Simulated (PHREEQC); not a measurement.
Part of a PHREEQC output (ion-association model, wateq4f.dat) (species under 1e-09 mol/kgw left out):

```
Initial solution 1.

-----------------------------Solution composition------------------------------

	Elements           Molality       Moles

	As(5)             3.400e-03   3.400e-03
	C(4)              7.400e-04   7.400e-04
	Mn(2)             1.360e-03   1.360e-03
	Na                7.400e-04   7.400e-04
	S(6)              1.360e-03   1.360e-03

----------------------------Description of solution----------------------------

                                       pH  =   2.875      Charge balance
                                       pe  =   4.000
                        Activity of water  =   1.000
                 Ionic strength (mol/kgw)  =   6.549e-03
                       Mass of water (kg)  =   1.000e+00
                 Total alkalinity (eq/kg)  =  -2.660e-03
                       Total CO2 (mol/kg)  =   7.400e-04
                       Temperature (°C)  =  75.00
                  Electrical balance (eq)  =  -2.168e-18
 Percent error, 100*(Cat-|An|)/(Cat+|An|)  =  -0.00
                               Iterations  =   9
                                  Total H  = 1.110219e+02
                                  Total O  = 5.552674e+01

----------------------------Distribution of species----------------------------

                                               Log       Log       Log    mole V
   Species          Molality    Activity  Molality  Activity     Gamma  cm³/mol

   H+              1.452e-03   1.334e-03    -2.838    -2.875    -0.037      0.00
   H2O             5.551e+01   9.998e-01     1.744    -0.000     0.000     18.48
As(5)         3.400e-03
   H2AsO4-         2.492e-03   2.267e-03    -2.603    -2.645    -0.041     (0)
   H3AsO4          9.074e-04   9.088e-04    -3.042    -3.042     0.001     (0)
   HAsO4-2         2.069e-07   1.417e-07    -6.684    -6.849    -0.165     (0)
C(4)          7.400e-04
   CO2             7.397e-04   7.408e-04    -3.131    -3.130     0.001     (0)
   HCO3-           2.899e-07   2.645e-07    -6.538    -6.578    -0.040     (0)
   MnHCO3+         2.100e-08   1.914e-08    -7.678    -7.718    -0.040     (0)
Mn(2)         1.360e-03
   Mn+2            1.166e-03   8.121e-04    -2.933    -3.090    -0.157     (0)
   MnSO4           1.941e-04   1.944e-04    -3.712    -3.711     0.001     (0)
   MnHCO3+         2.100e-08   1.914e-08    -7.678    -7.718    -0.040     (0)
Na            7.400e-04
   Na+             7.371e-04   6.712e-04    -3.132    -3.173    -0.041     (0)
   NaSO4-          2.877e-06   2.625e-06    -5.541    -5.581    -0.040     (0)
S(6)          1.360e-03
   SO4-2           8.618e-04   5.947e-04    -3.065    -3.226    -0.161     (0)
   HSO4-           3.013e-04   2.743e-04    -3.521    -3.562    -0.041     (0)
   MnSO4           1.941e-04   1.944e-04    -3.712    -3.711     0.001     (0)
   NaSO4-          2.877e-06   2.625e-06    -5.541    -5.581    -0.040     (0)

------------------------------Saturation indices-------------------------------

  Phase               SI** log IAP   log K(348 K,   1 atm)

  As2O5(cr)       -13.52     -6.08    7.43  As2O5
  Birnessite      -27.19     16.41   43.60  MnO2
  CO2(g)           -1.26     -3.13   -1.87  CO2
  H2(g)           -13.75    -17.08   -3.34  H2
  H2O(g)           -0.40     -0.00    0.40  H2O
  Hausmannite     -28.71     21.73   50.44  Mn3O4
  Manganite       -15.81      9.53   25.34  MnOOH
  Mirabilite      -10.46     -9.57    0.88  Na2SO4:10H2O
  Mn3(AsO4)2:8H2O -10.90    -39.60  -28.71  Mn3(AsO4)2:8H2O
  MnSO4            -7.36     -6.32    1.04  MnSO4
  Nahcolite        -9.59     -9.75   -0.16  NaHCO3
  Natron          -20.52    -20.18    0.35  Na2CO3:10H2O
  Nsutite         -26.16     16.41   42.56  MnO2
  O2(g)           -41.29    -44.39   -3.10  O2
  Pyrochroite     -12.54      2.66   15.20  Mn(OH)2
  Pyrolusite      -18.12     16.41   34.53  MnO2
  Rhodochrosite    -5.64    -16.92  -11.28  MnCO3
  Rhodochrosite(d)  -6.53    -16.92  -10.39  MnCO3
  Thenardite       -9.33     -9.57   -0.24  Na2SO4
  Thermonatrite   -20.00    -20.17   -0.17  Na2CO3:H2O
  Trona           -27.24    -29.93   -2.69  NaHCO3:Na2CO3:2H2O

**For a gas, SI = log10(fugacity). Fugacity = pressure * phi / 1 atm.
  For ideal gases, phi = 1.
```

Q: What share of the As does its main species hold, and what mean charge does dissolved As carry?

A: H2AsO4- holds 73 % of the As; over all its species the charge per As is -0.73.

This is a speciation only: nothing precipitates in the calculation. At this temperature some constants are extrapolated from 25 °C, and those without enthalpy data are left unchanged. The database has no arsenate complexes of Mn. Rows of some solids may be left out of the saturation table. The pe isn't typed and stays at its default of 4, so the indices of metals, sulfur and redox gases mean little. Solids whose constants lack an enthalpy keep their 25 °C log K in the table.
